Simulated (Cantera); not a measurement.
A perfectly stirred reactor is fed with C2H4 : O2 : N2 = 1 : 6.12 : 23 (molar parts), at 1000000 Pa; it is adiabatic with a 725 K inlet, and is followed from long to short residence time, starting on the burning branch (τ in s: 0.059, 0.023, 0.009, 0.0035, 0.0014, 0.00054, 0.00021, 8.2e-05, 3.2e-05).

Detailed kinetics in Cantera: GRI-Mech 3.0 (53 species, 325 reactions). GRI-Mech 3.0 was tuned for natural gas; its chemistry of ethylene as a main component is partial and can be far from experiment.

**Question.** Predict: blow-out, bracketed by the residence times tried; x(C2H4) at τ = 59.0 ms; x(O2) at τ = 59.0 ms; x(CO) at τ = 59.0 ms; x(HCO) at τ = 59.0 ms; x(C2H4) at τ = 1.40 ms; x(O2) at τ = 1.40 ms; x(C2H) at τ = 1.40 ms; x(CO) at τ = 1.40 ms; x(HCO) at τ = 1.40 ms.

**Answer.** 
```json
{
  "blow_out_bracketed_by_the_residence_times_tried": "burning at 32.0 µs, the shortest tried",
  "x(C2H4) at τ = 59.0 ms": "1.73e-6",
  "x(O2) at τ = 59.0 ms": "0.103",
  "x(CO) at τ = 59.0 ms": "0.000118",
  "x(HCO) at τ = 59.0 ms": "1.71e-9",
  "x(C2H4) at τ = 1.40 ms": "2.77e-5",
  "x(O2) at τ = 1.40 ms": "0.104",
  "x(C2H) at τ = 1.40 ms": "1.25e-8",
  "x(CO) at τ = 1.40 ms": "0.00143",
  "x(HCO) at τ = 1.40 ms": "7.86e-8"
}
```
